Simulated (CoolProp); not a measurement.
A simple Rankine cycle with 1-butene: condensing at 315.15 K, boiler at 1.26 MPa, turbine inlet 360.5 K, turbine efficiency 0.85, pump efficiency 0.7, no recuperator. Each further row changes one setting.

The numbers come from the reference Helmholtz-energy equation of state, Lemmon 2005 in CoolProp. It is a short technical equation, of lower accuracy than the large ones.

```tsv
case	thermal efficiency (%)	net work (kJ/kg)	heat in (kJ/kg)	turbine exit temperature (K)	volume ratio over the turbine
as stated	8.3	32.8	395	326.9	2.71
turbine inlet 380.5 K	8.3	36.4	437	348.6	2.65
condensing temperature 307.15 K	9.8	40.6	413	320.2	3.37
boiler pressure 0.882 MPa	5.5	22.5	410	341.0	1.83
turbine efficiency 0.75	7.3	28.7	395	329.2	2.74
```
